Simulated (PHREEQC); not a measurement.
PHREEQC input (ion-association model, phreeqc.dat):

```
SOLUTION 1
  temp 25
  units mol/kgw
  pH 7 charge
  F 0.0426
  N(-3) 0.0021
  Si 1.5e-05
  P 0.00018
END
```

Output (species under 1e-12 mol/kgw left out):

```
Initial solution 1.

-----------------------------Solution composition------------------------------

	Elements           Molality       Moles

	F                 4.260e-02   4.260e-02
	N(-3)             2.100e-03   2.100e-03
	P                 1.800e-04   1.800e-04
	Si                1.500e-05   1.500e-05

----------------------------Description of solution----------------------------

                                       pH  =   2.361      Charge balance
                                       pe  =   4.000
    Specific Conductance (µS/cm,  25°C)  = 2004
                        Density (g/cm³)  =   0.99746
                               Volume (L)  =   1.00346
                        Activity of water  =   0.999
                 Ionic strength (mol/kgw)  =   6.823e-03
                       Mass of water (kg)  =   1.000e+00
                 Total alkalinity (eq/kg)  =  -4.068e-02
                       Temperature (°C)  =  25.00
                  Electrical balance (eq)  =  -9.734e-14
 Percent error, 100*(Cat-|An|)/(Cat+|An|)  =  -0.00
                               Iterations  =  10
                                  Total H  = 1.110618e+02
                                  Total O  = 5.550694e+01

----------------------------Distribution of species----------------------------

                                               Log       Log       Log    mole V
   Species          Molality    Activity  Molality  Activity     Gamma  cm³/mol

   H+              4.708e-03   4.355e-03    -2.327    -2.361    -0.034      0.00
   OH-             2.538e-12   2.322e-12   -11.596   -11.634    -0.038     -4.05
   H2O             5.551e+01   9.992e-01     1.744    -0.000     0.000     18.07
F             4.260e-02
   HF              3.506e-02   3.511e-02    -1.455    -1.455     0.001     12.50
   F-              5.874e-03   5.376e-03    -2.231    -2.270    -0.038     -1.27
   HF2-            7.902e-04   7.243e-04    -3.102    -3.140    -0.038     22.11
   SiF6-2          1.500e-05   1.066e-05    -4.824    -4.972    -0.148     42.76
N(-3)         2.100e-03
   NH4+            2.100e-03   1.918e-03    -2.678    -2.717    -0.039     18.01
   NH3             2.506e-10   2.510e-10    -9.601    -9.600     0.001     24.42
P             1.800e-04
   H2PO4-          1.133e-04   1.041e-04    -3.946    -3.982    -0.037     33.26
   H3PO4           6.666e-05   6.677e-05    -4.176    -4.175     0.001     47.41
   HPO4-2          2.090e-09   1.485e-09    -8.680    -8.828    -0.148      6.90
Si            1.500e-05
   SiF6-2          1.500e-05   1.066e-05    -4.824    -4.972    -0.148     42.76

------------------------------Saturation indices-------------------------------

  Phase               SI** log IAP   log K(298 K,   1 atm)

  Chalcedony       -8.54    -12.09   -3.55  SiO2
  H2(g)           -12.77    -15.87   -3.10  H2
  H2O(g)           -1.50     -0.00    1.50  H2O
  NH3(g)          -11.40     -9.60    1.80  NH3
  O2(g)           -57.74    -60.64   -2.89  O2
  Quartz           -8.11    -12.09   -3.98  SiO2
  SiO2(a)          -9.38    -12.09   -2.71  SiO2

**For a gas, SI = log10(fugacity). Fugacity = pressure * phi / 1 atm.
  For ideal gases, phi = 1.
```

This is a speciation only: nothing precipitates in the calculation. Complexes and solids missing from the database can't appear. SiF6-2 is the database's only silicon fluoride. Rows of some solids may be left out of the saturation table. The pe isn't typed and stays at its default of 4, so the indices of metals, sulfur and redox gases mean little. The printed conductance leaves out ions that have no diffusion coefficient in the database.
